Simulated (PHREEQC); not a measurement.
PHREEQC input (ion-association model, phreeqc.dat):

```
SOLUTION 1
  temp 5
  pressure 100
  units mol/kgw
  pH 7 charge
  Cl 0.0047
  Mg 0.0017
  C(4) 0.023
  Na 0.0243
END
```

Output (species under 1e-08 mol/kgw left out):

```
Initial solution 1.

-----------------------------Solution composition------------------------------

	Elements           Molality       Moles

	C(4)              2.300e-02   2.300e-02
	Cl                4.700e-03   4.700e-03
	Mg                1.700e-03   1.700e-03
	Na                2.430e-02   2.430e-02

----------------------------Description of solution----------------------------

                                       pH  =   8.280      Charge balance
                                       pe  =   4.000
    Specific Conductance (µS/cm,   5°C)  = 1434
                        Density (g/cm³)  =   1.00653
                               Volume (L)  =   0.99566
                        Activity of water  =   0.999
                 Ionic strength (mol/kgw)  =   2.874e-02
                       Mass of water (kg)  =   1.000e+00
                 Total alkalinity (eq/kg)  =   2.300e-02
                       Total CO2 (mol/kg)  =   2.300e-02
                       Temperature (°C)  =   5.00
                           Pressure (atm)  = 100.00
                  Electrical balance (eq)  =  -2.675e-10
 Percent error, 100*(Cat-|An|)/(Cat+|An|)  =  -0.00
                               Iterations  =   7
                                  Total H  = 1.110349e+02
                                  Total O  = 5.557493e+01

----------------------------Distribution of species----------------------------

                                               Log       Log       Log    mole V
   Species          Molality    Activity  Molality  Activity     Gamma  cm³/mol

   OH-             4.592e-07   3.909e-07    -6.338    -6.408    -0.070     -4.26
   H2O             5.551e+01   9.991e-01     1.744    -0.000     0.000     17.93
C(4)          2.300e-02
   HCO3-           2.196e-02   1.894e-02    -1.658    -1.723    -0.064     22.63
   CO2             2.864e-04   2.883e-04    -3.543    -3.540     0.003     33.38
   NaHCO3          2.671e-04   2.689e-04    -3.573    -3.570     0.003      1.80
   CO3-2           2.072e-04   1.146e-04    -3.684    -3.941    -0.257     -7.15
   MgHCO3+         1.988e-04   1.699e-04    -3.702    -3.770    -0.068      5.12
   MgCO3           6.171e-05   6.212e-05    -4.210    -4.207     0.003    -16.23
   NaCO3-          1.692e-05   1.450e-05    -4.772    -4.839    -0.067     -2.60
Cl            4.700e-03
   Cl-             4.700e-03   4.009e-03    -2.328    -2.397    -0.069     17.21
Mg            1.700e-03
   Mg+2            1.439e-03   8.090e-04    -2.842    -3.092    -0.250    -19.84
   MgHCO3+         1.988e-04   1.699e-04    -3.702    -3.770    -0.068      5.12
   MgCO3           6.171e-05   6.212e-05    -4.210    -4.207     0.003    -16.23
   MgOH+           9.222e-08   8.007e-08    -7.035    -7.097    -0.061     (0)
Na            2.430e-02
   Na+             2.402e-02   2.064e-02    -1.619    -1.685    -0.066     -2.41
   NaHCO3          2.671e-04   2.689e-04    -3.573    -3.570     0.003      1.80
   NaCO3-          1.692e-05   1.450e-05    -4.772    -4.839    -0.067     -2.60

------------------------------Saturation indices-------------------------------

  Phase               SI** log IAP   log K(278 K, 100 atm)

  CO2(g)           -2.29     -3.54   -1.25  CO2
  H2(g)           -24.58    -27.67   -3.09  H2
  H2O(g)           -2.02     -0.00    2.02  H2O
  Halite           -5.66     -4.08    1.58  NaCl
  O2(g)           -41.28    -44.05   -2.77  O2

**For a gas, SI = log10(fugacity). Fugacity = pressure * phi / 1 atm.
  For ideal gases, phi = 1.
```

This is a speciation only: nothing precipitates in the calculation. Species that the database lacks are ignored. Under pressure, the constants of complexes without a molar volume in the database are unreliable. Away from 25 °C the constants follow the database's enthalpies or fits; those with neither stay at their 25 °C values. Rows of some solids may be left out of the saturation table. The pe isn't typed and stays at its default of 4, so the indices of metals, sulfur and redox gases mean little. Solids whose constants lack an enthalpy keep their 25 °C log K in the table. Solids without a molar volume get a wrong pressure term in the table.
